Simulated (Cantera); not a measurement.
An adiabatic, constant-pressure homogeneous reactor starts with CH4 : H2 : O2 : N2 = 1 : 0.041 : 2.15 : 8.08 (molar parts), at 1625 K and 0.410 bar. Integrator tolerance rtol = 1e-08.

Computed with Cantera and GRI-Mech 3.0 (53 species, 325 reactions).

Problem. What does this change do: CH4 1 to 2.7 parts?

Solution. 
```json
[
 {"quantity": "time of steepest temperature rise", "before": "0.705 ms", "after": "1.01 ms"},
 {"quantity": "temperature at 0.600 s", "before": "2696 K", "after": "2350 K"},
 {"quantity": "equilibrium temperature", "before": "2696 K", "after": "2350 K"},
 {"quantity": "x(CH4) at 0.600 s", "before": "<1e-12 (gas-phase equilibrium <1e-12)", "after": "2.58e-11 (gas-phase equilibrium 2.90e-11)"},
 {"quantity": "x(H2) at 0.600 s", "before": "0.0185 (gas-phase equilibrium 0.0185)", "after": "0.241 (gas-phase equilibrium 0.241)"},
 {"quantity": "x(O2) at 0.600 s", "before": "0.0277 (gas-phase equilibrium 0.0277)", "after": "2.46e-6 (gas-phase equilibrium 2.46e-6)"},
 {"quantity": "x(CH2O) at 0.600 s", "before": "1.23e-10 (gas-phase equilibrium 1.23e-10)", "after": "6.17e-9 (gas-phase equilibrium 6.17e-9)"},
 {"quantity": "x(H2O2) at 0.600 s", "before": "1.52e-7 (gas-phase equilibrium 1.52e-7)", "after": "4.40e-10 (gas-phase equilibrium 4.40e-10)"}
]
```

Problem. What does this change do: O2 2.15 to 1.3 parts?

Solution. 
| quantity | before | after |
|---|---|---|
| time of steepest temperature rise | 0.705 ms | 1.14 ms |
| temperature at 0.600 s | 2696 K | 2522 K |
| equilibrium temperature | 2696 K | 2522 K |
| x(CH4) at 0.600 s | <1e-12 (gas-phase equilibrium <1e-12) | <1e-12 (gas-phase equilibrium <1e-12) |
| x(H2) at 0.600 s | 0.0185 (gas-phase equilibrium 0.0185) | 0.0595 (gas-phase equilibrium 0.0595) |
| x(O2) at 0.600 s | 0.0277 (gas-phase equilibrium 0.0277) | 0.000402 (gas-phase equilibrium 0.000402) |
| x(CH2O) at 0.600 s | 1.23e-10 (gas-phase equilibrium 1.23e-10) | 6.65e-10 (gas-phase equilibrium 6.65e-10) |
| x(H2O2) at 0.600 s | 1.52e-7 (gas-phase equilibrium 1.52e-7) | 1.09e-8 (gas-phase equilibrium 1.09e-8) |
